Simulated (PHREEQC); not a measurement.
Make-up at 15 °C: 0.0036 mol HF, 0.16 mol NH4F, 0.00016 mol H2SiF6 and 0.1 mol H3PO4 per kg of water. It is in equilibrium with CO2 at log p = 0 (atm). Otherwise closed; pH follows from the charge balance.

Equilibrium calculation in PHREEQC: ion-association model, phreeqc.dat.

Question: The ionic strength comes out as 0.162 mol/kgw. What activity coefficients do SiF6-2, HPO4-2, NH4+, HCO3-, F- get?

Answer: SiF6-2 0.33, HPO4-2 0.33, NH4+ 0.70, HCO3- 0.76, F- 0.73.

This is a speciation only: nothing precipitates in the calculation. Carbamate, which ammonia and carbonate form, is missing from the database. SiF6-2 is the database's only silicon fluoride.
